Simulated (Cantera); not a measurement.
Feed: 1 mol C₂H₄, 0.051 mol O₂, 21 mol N₂, at 1.10 bar.

Equilibrium computed with Cantera from the NASA thermochemical tables; the gas is ideal and each condensed phase is pure. Candidate condensed phases: C, C₆H₆, C₇H₈, C₈H₁₈, H₂O; 136 gas species. The numbers say what is thermodynamically allowed, not how fast it happens.

x: gas mole fraction; n: condensed amount in mol.

| T (K) | x N₂ | x H₂ | x CO | x HCN | x CH₄ | n C(graphite) |
|---|---|---|---|---|---|---|
| 950 | 0.911 | 0.0838 | 0.00402 | … | 0.00129 | 1.88 |
| 1050 | 0.910 | 0.0856 | 0.00433 | … | 0.000462 | 1.89 |
| 1150 | 0.909 | 0.0862 | 0.00439 | … | 0.000191 | 1.89 |
| 1250 | 0.909 | 0.0864 | 0.00441 | … | 9.02e-5 | 1.90 |
| 1350 | 0.909 | 0.0864 | 0.00441 | … | 4.74e-5 | 1.89 |
| 1450 | 0.909 | 0.0864 | 0.00441 | … | 2.71e-5 | 1.89 |
| 1550 | 0.909 | 0.0863 | 0.00441 | … | 1.67e-5 | 1.89 |
| 1650 | 0.909 | 0.0861 | 0.00441 | … | 1.08e-5 | 1.88 |
| 1750 | 0.908 | 0.0858 | 0.00441 | … | 7.40e-6 | 1.87 |

**Question.** What belongs in the gaps?

**Answer.** 
- 950, x HCN: 6.16e-7
- 1050, x HCN: 3.10e-6
- 1150, x HCN: 1.17e-5
- 1250, x HCN: 3.55e-5
- 1350, x HCN: 9.13e-5
- 1450, x HCN: 0.000206
- 1550, x HCN: 0.000416
- 1650, x HCN: 0.000773
- 1750, x HCN: 0.00133
